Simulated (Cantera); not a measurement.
A perfectly stirred reactor is fed with 89.3 % CH₄, 10.7 % H₂O, at 0.207 atm; it is held at 1825 K, and followed from long to short residence time.

Computed with Cantera and GRI-Mech 3.0 (53 species, 325 reactions). GRI-Mech 3.0 stops at C3 and has no aromatics, soot or wall deposition, so with more carbon than oxygen in the feed, carbon stays in small species such as C2H2 where larger ones or solid carbon would form.

x: mole fraction; the columns are a selection and need not sum to one.

| τ (s) | x CH₄ | x H₂O | x CH₂O | x H₂O₂ | x CH₃ | x C₂H₂ |
|---|---|---|---|---|---|---|
| 1.7 | 0.0171 | 0.00646 | 2.57e-8 | <1e-12 | 0.000374 | 0.195 |
| 0.77 | 0.0254 | 0.0126 | 6.70e-8 | <1e-12 | 0.000546 | 0.197 |
| 0.36 | (withheld) | (withheld) | (withheld) | <1e-12 | (withheld) | 0.199 |
| 0.17 | 0.0549 | 0.0329 | 3.47e-7 | <1e-12 | 0.00112 | 0.201 |
| 0.077 | 0.0827 | 0.0448 | 6.84e-7 | <1e-12 | 0.00162 | 0.201 |
| 0.036 | (withheld) | (withheld) | (withheld) | <1e-12 | (withheld) | 0.194 |
| 0.017 | 0.180 | 0.0624 | 1.92e-6 | <1e-12 | 0.00319 | 0.181 |
| 0.0077 | 0.263 | 0.0698 | 3.07e-6 | <1e-12 | 0.00443 | 0.158 |

Problem. Some entries are withheld; supply them.

Solution. 
- 0.36, x CH₄: 0.0373
- 0.36, x H₂O: 0.0217
- 0.36, x CH₂O: 1.61e-7
- 0.36, x CH₃: 0.000784
- 0.036, x CH₄: 0.123
- 0.036, x H₂O: 0.0545
- 0.036, x CH₂O: 1.19e-6
- 0.036, x CH₃: 0.00229
